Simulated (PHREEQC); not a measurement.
Part of a PHREEQC output (ion-association model, wateq4f.dat) (species under 1e-09 mol/kgw left out):

```
Initial solution 1.

-----------------------------Solution composition------------------------------

	Elements           Molality       Moles

	Br                6.600e-03   6.600e-03
	Na                3.200e-02   3.200e-02
	P                 1.740e-02   1.740e-02

----------------------------Description of solution----------------------------

                                       pH  =   6.893      Charge balance
                                       pe  =   4.000
                        Activity of water  =   0.999
                 Ionic strength (mol/kgw)  =   3.953e-02
                       Mass of water (kg)  =   1.000e+00
                 Total alkalinity (eq/kg)  =   8.000e-03
                       Temperature (°C)  =  25.00
                  Electrical balance (eq)  =   1.768e-15
 Percent error, 100*(Cat-|An|)/(Cat+|An|)  =   0.00
                               Iterations  =   6
                                  Total H  = 1.110392e+02
                                  Total O  = 5.557582e+01

----------------------------Distribution of species----------------------------

                                               Log       Log       Log    mole V
   Species          Molality    Activity  Molality  Activity     Gamma  cm³/mol

   H+              1.482e-07   1.279e-07    -6.829    -6.893    -0.064      0.00
   OH-             9.457e-08   7.820e-08    -7.024    -7.107    -0.083     (0)
   H2O             5.551e+01   9.991e-01     1.744    -0.000     0.000     18.07
Br            6.600e-03
   Br-             6.600e-03   5.508e-03    -2.180    -2.259    -0.079     (0)
Na            3.200e-02
   Na+             3.176e-02   2.658e-02    -1.498    -1.576    -0.077     (0)
   NaHPO4-         2.365e-04   1.990e-04    -3.626    -3.701    -0.075     (0)
P             1.740e-02
   H2PO4-          9.400e-03   7.910e-03    -2.027    -2.102    -0.075     (0)
   HPO4-2          7.764e-03   3.840e-03    -2.110    -2.416    -0.306     (0)
   NaHPO4-         2.365e-04   1.990e-04    -3.626    -3.701    -0.075     (0)
   H3PO4           1.476e-07   1.489e-07    -6.831    -6.827     0.004     (0)
   PO4-3           6.598e-08   1.353e-08    -7.181    -7.869    -0.688     (0)

------------------------------Saturation indices-------------------------------

  Phase               SI** log IAP   log K(298 K,   1 atm)

  H2(g)           -21.79    -24.94   -3.15  H2
  H2O(g)           -1.51     -0.00    1.51  H2O
  O2(g)           -39.62    -42.51   -2.89  O2

**For a gas, SI = log10(fugacity). Fugacity = pressure * phi / 1 atm.
  For ideal gases, phi = 1.
```

What share of the P does its main species hold, and what mean charge does dissolved P carry?

H2PO4- holds 54 % of the P; over all its species the charge per P is -1.45.

Precipitation was switched off in this run. H3PO4, which wateq4f.dat lacks, is added to it with the constant of phreeqc.dat. Rows of some solids may be left out of the saturation table. The pe isn't typed and stays at its default of 4, so the indices of metals, sulfur and redox gases mean little.
